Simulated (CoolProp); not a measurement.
The fluid at 430.72 K and 3.57 MPa flows at 0.1 m/s in a round tube of 12.7 mm bore and 15 µm roughness, fully developed (64/Re and Nu = 3.66 if laminar; Colebrook and Gnielinski if turbulent). The same conditions are run with several fluids, on thermodynamics alone (safety and materials aside).

Model: reference Helmholtz-energy equation of state of each fluid (R152A: Outcalt 1996; R124: de Vries 1995; oxygen: Schmidt 1985; CHF3 (R23): Penoncello 2003), in CoolProp.

| fluid | Reynolds number | Darcy friction factor | pressure drop (Pa/m) | heat-transfer coefficient (W/(m² K)) | mass flow (kg/h) |
|---|---|---|---|---|---|
| R152A | 6330 | 0.0364 | 1.21 | 56.9 | 3.85 |
| R124 | 11700 | 0.0315 | 2.42 | 91.6 | 8.89 |
| oxygen | 1450 | 0.0443 | 0.554 | 10.8 | 1.45 |
| CHF3 (R23) | 4450 | 0.0399 | 1.18 | 31.4 | 3.42 |

Above 300 K oxygen's equation is extrapolated.

Transport values come from each fluid's own correlations; those of R152A, R124 are estimates that may be off by 10 % or more.
